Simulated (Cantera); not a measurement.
Cantera with NASA thermochemical tables; ideal gases at 1 bar, condensed phases pure. Values are per mole of reaction as written; species without (g) are pure solids or liquids, kept so even where they would boil at 1 bar.

Between 300 and 925 K, where is each reaction favourable under standard conditions?
- HgO + N2O(g) ⇌ Hg(g) + 2 NO(g)


- HgO + N2O(g) ⇌ Hg(g) + 2 NO(g): ΔG° is 161 kJ at 300 K and -25 kJ at 925 K; it changes sign between 825 and 875 K. ΔH° is 242 kJ and ΔS° 288 J/K at 925 K.
